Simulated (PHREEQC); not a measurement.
3.8 g of hydrous ferric oxide (600 m²/g; 0.2 weak and 0.005 strong sites per Fe, Dzombak-Morel constants, diffuse double layer) in 1 kg of water with 0.01 mol/kgw of an inert sodium salt, at 25 °C; the pH is set by adding NaOH or the inert anion's acid. Oxygen alone is held at its pressure in air (log pO2 = -0.68). The system is closed to CO2. No solid was allowed to form.

Base run: PHREEQC, ion-association model, wateq4f.dat. Each further column changes one thing. The table gives surface charge σ (C/m²).

```csv
pH,base,background salt from 0.01 to 0.001 mol/kgw,oxide from 3.8 to 19 g/kgw,0.0017 mol/kgw NaAsO2 added
3,0.333,0.299,0.350,0.279
4,0.228,0.157,0.263,0.205
4.5,0.168,0.101,0.196,0.157
5.5,0.079,0.036,0.089,0.078
6,0.051,0.021,0.055,0.051
7,0.017,0.006,0.018,0.018
8,0.001,0.000,0.001,0.001
8.5,-0.005,-0.002,-0.005,-0.005
9.5,-0.024,-0.009,-0.025,-0.025
10,-0.041,-0.017,-0.044,-0.040
11,-0.103,-0.061,-0.116,-0.096
```

The oxide is taken as insoluble; below pH 4 it would dissolve.
